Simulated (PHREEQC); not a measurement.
A solution holds 20 mmol/kgw Na2SeO3, 110 mmol/kgw NH3 and 0.27 mmol/kgw FeCl3, at 25 °C. Closed to the air; pH follows from the charge balance.

The numbers come from PHREEQC with the ion-association model, wateq4f.dat.

Give the saturation index SI = log(IAP/K) of Goethite (FeOOH), Fe(OH)3(a) (Fe(OH)3), Hematite (Fe2O3), before anything precipitates. Which could form?

Goethite +7.94; Fe(OH)3(a) +2.04; Hematite +17.88. Supersaturated: Goethite, Fe(OH)3(a), Hematite. (pH 11.01.)

A positive SI says that a solid can form, not how fast.
